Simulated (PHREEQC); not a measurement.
Buffer: an equilibrium model

Make-up at 85 °C: 0.0061 mol/kgw NaH2PO4, 0.028 mol/kgw Na2HPO4 and 0.032 mol/kgw KCl. Closed to the air; pH follows from the charge balance.

All values are PHREEQC results (ion-association model, phreeqc.dat), not measurements.

Task: Give the saturation index SI = log(IAP/K) of Sylvite (KCl), Halite (NaCl), before anything precipitates. Which could form?

Result: Sylvite -4.42; Halite -4.58. All of them are undersaturated. (pH 7.34.)

Constants without temperature data keep their 25 °C values here.

A positive SI says that a solid can form, not how fast.
